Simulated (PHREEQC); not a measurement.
Part of a PHREEQC output (ion-association model, phreeqc.dat) (species under 1e-09 mol/kgw left out):

```
Initial solution 1.

-----------------------------Solution composition------------------------------

	Elements           Molality       Moles

	B                 3.600e-05   3.600e-05
	Cl                1.100e-01   1.100e-01
	F                 5.605e-01   5.605e-01
	N(-3)             2.800e-01   2.800e-01
	Si                6.200e-05   6.200e-05

----------------------------Description of solution----------------------------

                                       pH  =   2.399      Charge balance
                                       pe  =   4.000
    Specific Conductance (µS/cm,  20°C)  = 24143
                        Density (g/cm³)  =   1.00547
                               Volume (L)  =   1.01444
                        Activity of water  =   0.985
                 Ionic strength (mol/kgw)  =   2.851e-01
                       Mass of water (kg)  =   1.000e+00
                 Total alkalinity (eq/kg)  =  -3.905e-01
                       Temperature (°C)  =  20.00
                  Electrical balance (eq)  =   2.189e-12
 Percent error, 100*(Cat-|An|)/(Cat+|An|)  =   0.00
                               Iterations  =  10
                                  Total H  = 1.125226e+02
                                  Total O  = 5.550622e+01

----------------------------Distribution of species----------------------------

                                               Log       Log       Log    mole V
   Species          Molality    Activity  Molality  Activity     Gamma  cm³/mol

   H+              5.080e-03   3.990e-03    -2.294    -2.399    -0.105      0.00
   H2O             5.551e+01   9.853e-01     1.744    -0.006     0.000     18.05
B             3.600e-05
   BF4-            3.596e-05   2.649e-05    -4.444    -4.577    -0.133     (0)
   BF3OH-          3.767e-08   2.774e-08    -7.424    -7.557    -0.133     (0)
Cl            1.100e-01
   Cl-             1.100e-01   7.605e-02    -0.959    -1.119    -0.160     18.35
F             5.605e-01
   HF              2.947e-01   3.147e-01    -0.531    -0.502     0.029     12.26
   HF2-            9.038e-02   6.657e-02    -1.044    -1.177    -0.133     22.26
   F-              8.454e-02   5.749e-02    -1.073    -1.240    -0.167     -0.93
   SiF6-2          6.200e-05   1.645e-05    -4.208    -4.784    -0.576     44.04
   BF4-            3.596e-05   2.649e-05    -4.444    -4.577    -0.133     (0)
   BF3OH-          3.767e-08   2.774e-08    -7.424    -7.557    -0.133     (0)
N(-3)         2.800e-01
   NH4+            2.800e-01   1.817e-01    -0.553    -0.741    -0.188     18.13
   NH3             1.696e-08   1.811e-08    -7.771    -7.742     0.029     24.19
Si            6.200e-05
   SiF6-2          6.200e-05   1.645e-05    -4.208    -4.784    -0.576     44.04

------------------------------Saturation indices-------------------------------

  Phase               SI** log IAP   log K(293 K,   1 atm)

  Chalcedony      -14.53    -18.14   -3.61  SiO2
  H2(g)           -12.84    -15.93   -3.09  H2
  H2O(g)           -1.64     -0.01    1.63  H2O
  NH3(g)           -9.64     -7.74    1.90  NH3
  O2(g)           -59.33    -62.18   -2.85  O2
  Quartz          -14.09    -18.14   -4.06  SiO2
  SiO2(a)         -15.39    -18.14   -2.75  SiO2

**For a gas, SI = log10(fugacity). Fugacity = pressure * phi / 1 atm.
  For ideal gases, phi = 1.
```

Task: What share of the F does its main species hold, and what mean charge does dissolved F carry?

Result: HF holds 53 % of the F; over all its species the charge per F is -0.31.

Precipitation was switched off in this run. SiF6-2 is the database's only silicon fluoride. Real BF4- forms and hydrolyses slowly; the run takes it at equilibrium. Rows of some solids may be left out of the saturation table. The pe isn't typed and stays at its default of 4, so the indices of metals, sulfur and redox gases mean little. The printed conductance leaves out ions that have no diffusion coefficient in the database.
